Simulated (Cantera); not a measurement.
A Cantera script and its output.

```python
import numpy as np
import cantera as ct

gas = ct.Solution("gri30.yaml")
gas.TPX = 325, 31000, {'C2H6': 1, 'O2': 2.5, 'N2': 9.25}
flame = ct.FreeFlame(gas, width=0.091)
flame.set_refine_criteria(ratio=3, slope=0.08, curve=0.16)
flame.transport_model = "mixture-averaged"
flame.solve(loglevel=0, auto=True)
z, T = flame.grid, flame.T
thick = (T[-1] - T[0]) / np.gradient(T, z).max()
show = ['C2H6', 'O2', 'H2', 'C2H', 'CH4', 'H2O2']
print(f"laminar burning velocity  {flame.velocity[0] * 100:.3f} cm/s")
print(f"burnt temperature         {T[-1]:.1f} K")
print(f"thermal thickness         {thick * 1e3:.4f} mm")
print(f"grid points               {len(z)}")
z0 = z[flame.heat_release_rate.argmax()]
print(f"{'z/mm':>9s}{'T/K':>9s}{'u/(m/s)':>9s}" + "".join(f"{s:>11s}" for s in show))
rows = []
for k in (-3, -2, -1.5, -1, -0.5, -0.25, 0, 0.25, 0.5, 1, 2, 4, 8):
    zz = z0 + k * thick
    rows.append([k * thick, np.interp(zz, z, T), np.interp(zz, z, flame.velocity),
                 *(np.interp(zz, z, flame.X[gas.species_index(s)]) for s in show)])
    print(f"{rows[-1][0] * 1e3:9.3f}{rows[-1][1]:9.1f}{rows[-1][2]:9.3f}" + "".join(f"{x:11.3e}" for x in rows[-1][3:]))
```

It prints:

```
laminar burning velocity  41.656 cm/s
burnt temperature         2040.7 K
thermal thickness         1.2698 mm
grid points               150
     z/mm      T/K  u/(m/s)       C2H6         O2         H2        C2H        CH4       H2O2
   -3.809    325.1    0.418  7.829e-02  1.957e-01  2.015e-03  1.111e-32  6.039e-07  2.987e-08
   -2.540    327.2    0.422  7.793e-02  1.946e-01  6.657e-03  7.605e-29  1.008e-05  5.734e-07
   -1.905    338.0    0.439  7.734e-02  1.927e-01  1.299e-02  1.007e-25  5.893e-05  3.636e-06
   -1.270    436.2    0.576  7.427e-02  1.830e-01  2.597e-02  2.025e-19  5.070e-04  2.951e-05
   -0.635    945.5    1.302  4.949e-02  1.336e-01  4.428e-02  9.913e-11  3.155e-03  7.048e-05
   -0.317   1363.1    1.934  2.043e-02  8.696e-02  5.276e-02  4.004e-08  5.284e-03  2.916e-05
    0.000   1720.4    2.498  1.419e-03  4.006e-02  5.624e-02  1.903e-06  3.797e-03  1.262e-06
    0.317   1893.4    2.761  8.757e-06  1.386e-02  5.379e-02  3.834e-06  8.341e-04  1.406e-07
    0.635   1947.3    2.835  5.291e-08  4.520e-03  5.216e-02  1.581e-06  1.216e-04  3.517e-08
    1.270   1970.2    2.858  5.263e-11  8.215e-04  5.279e-02  1.263e-07  3.626e-06  2.046e-08
    2.540   1980.6    2.867  4.965e-15  4.007e-04  5.415e-02  1.484e-09  2.905e-08  1.709e-08
    5.079   1992.2    2.881  3.929e-19  3.114e-04  5.457e-02  3.490e-12  7.314e-11  1.413e-08
   10.158   2007.8    2.900  2.599e-22  2.119e-04  5.479e-02  2.330e-15  9.533e-14  1.042e-08
```

Computed with Cantera and GRI-Mech 3.0 (53 species, 325 reactions). Burning velocities carry a grid error of a few per cent, more on coarse grids.
